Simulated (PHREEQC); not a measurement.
A solution holds 0.35 mmol/kgw Na2HAsO4 and 2.1 mmol/kgw H3AsO4, at 25 °C. Closed to the air; pH follows from the charge balance.

Model: ion-association model, wateq4f.dat, run in PHREEQC.

Each row changes one thing in this solution. This is a speciation only: nothing precipitates in the calculation.

```csv
case,pH,ionic strength (mol/kgw),H2AsO4- (mol/kgw),H3AsO4 (mol/kgw),HAsO4-2 (mol/kgw)
as made,2.91,0.00199,0.00199,0.000463,1.30e-7
diluted 10-fold with water,3.78,0.000238,0.000237,7.65e-6,1.05e-7
0.0002 mol/kgw CO2 added,2.91,0.00199,0.00199,0.000463,1.30e-7
Na2HAsO4 from 0.00035 to 3.5e-05 mol/kgw,2.82,0.00166,0.00166,?,8.64e-8
0.0005 mol/kgw K3PO4 added,3.31,?,0.00224,?,?
Na2HAsO4 from 0.00035 to 0.000175 mol/kgw,?,0.00180,0.00180,0.000475,1.03e-7
diluted 5-fold with water,3.50,0.000462,0.000462,2.82e-5,1.09e-7
```

Fill in the missing entries.


- Na2HAsO4 from 0.00035 to 3.5e-05 mol/kgw, H3AsO4 (mol/kgw): 0.000480
- 0.0005 mol/kgw K3PO4 added, ionic strength (mol/kgw): 0.00271
- 0.0005 mol/kgw K3PO4 added, H3AsO4 (mol/kgw): 0.000206
- 0.0005 mol/kgw K3PO4 added, HAsO4-2 (mol/kgw): 3.79e-7
- Na2HAsO4 from 0.00035 to 0.000175 mol/kgw, pH: 2.86

H3PO4, which wateq4f.dat lacks, is added to it with the constant of phreeqc.dat.
